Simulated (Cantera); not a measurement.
## Dilute partial oxidation

An isothermal, constant-pressure homogeneous reactor starts with 0.717 % C₂H₆, 3.73 % O₂, 95.6 % N₂, equivalence ratio 0.67, at 1323 K and 4.40 bar.

Computed with Cantera and GRI-Mech 3.0 (53 species, 325 reactions). The temperature is held fixed by assumption; the heat of reaction is taken as removed at once.

| t (s) | x C₂H₆ | x O₂ | x CO | x C₂H₂ | x H₂O₂ | x HCO | x HCN |
|---|---|---|---|---|---|---|---|
| 0.000200 | 0.00275 | 0.0344 | 0.000953 | 3.69e-5 | 2.38e-5 | 8.93e-7 | 2.34e-10 |
| 0.000773 | <1e-12 | 0.0149 | 0.00569 | <1e-12 | 5.04e-7 | 2.03e-9 | 8.17e-9 |
| 0.00299 | <1e-12 | 0.0125 | 0.000827 | <1e-12 | 1.22e-7 | 2.33e-11 | 7.22e-10 |
| 0.0116 | <1e-12 | 0.0122 | 5.62e-5 | <1e-12 | 1.58e-8 | <1e-12 | 1.92e-10 |
| 0.0447 | <1e-12 | 0.0121 | 2.01e-6 | <1e-12 | 1.78e-9 | <1e-12 | 7.48e-11 |
| 0.173 | <1e-12 | 0.0121 | 3.36e-8 | <1e-12 | 4.42e-10 | <1e-12 | 2.25e-11 |
| 0.669 | <1e-12 | 0.0121 | 1.50e-8 | <1e-12 | 3.24e-10 | <1e-12 | 1.15e-12 |
| 2.59 | <1e-12 | 0.0121 | 1.50e-8 | <1e-12 | 3.23e-10 | <1e-12 | <1e-12 |
| 10.0 | <1e-12 | 0.0121 | 1.50e-8 | <1e-12 | 3.23e-10 | <1e-12 | <1e-12 |
x: mole fraction; the columns are a selection and need not sum to one.

Equilibrium at this temperature and pressure: C₂H₆ <1e-12, O₂ 0.0121, CO 1.50e-8, C₂H₂ <1e-12, H₂O₂ 3.22e-10, HCO <1e-12, HCN <1e-12 (gas phase only).
